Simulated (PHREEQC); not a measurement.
30 mol of Barite (BaSO4) is brought to equilibrium with 1 kg of water holding 31 mmol/kgw LiCl, with rising amounts of HCl, at 20 °C. CO2 from the air is kept out. The run lets Barite precipitate or redissolve, and no other solid.

Computed with PHREEQC (Pitzer model, pitzer.dat).

```csv
HCl added (mol),pH,dissolved Ba (mol/kgw),dissolved S (mol/kgw),Ba+2 (mol/kgw),HSO4- (mol/kgw),SO4-2 (mol/kgw)
0,7.07,2.28e-5,2.28e-5,2.28e-5,9.45e-11,2.28e-5
0.417,[?],0.000168,0.000168,0.000168,0.000128,3.97e-5
0.833,[?],0.000250,0.000250,0.000250,0.000191,5.90e-5
1.25,-0.20,0.000305,0.000305,0.000305,0.000230,7.48e-5
1.67,-0.42,0.000344,0.000344,0.000344,0.000257,8.72e-5
2.08,[?],0.000371,0.000371,0.000371,[?],9.62e-5
2.5,-0.78,0.000393,0.000393,0.000393,0.000290,0.000103
2.92,[?],0.000410,0.000410,0.000410,0.000303,0.000108
3.33,-1.11,0.000426,0.000426,0.000426,0.000315,[?]
3.75,[?],0.000442,0.000442,0.000442,[?],0.000113
4.17,-1.42,0.000459,0.000459,0.000459,0.000345,0.000114
4.58,-1.56,0.000479,0.000479,0.000479,0.000364,0.000115
5,-1.71,0.000503,0.000503,0.000503,0.000388,0.000115
```

Some entries are withheld; supply them.


- 0.417, pH: 0.44
- 0.833, pH: 0.06
- 2.08, pH: -0.61
- 2.08, HSO4- (mol/kgw): 0.000275
- 2.92, pH: -0.95
- 3.33, SO4-2 (mol/kgw): 0.000111
- 3.75, pH: -1.27
- 3.75, HSO4- (mol/kgw): 0.000329

In brines, pH and single-ion activities rest on the MacInnes convention.
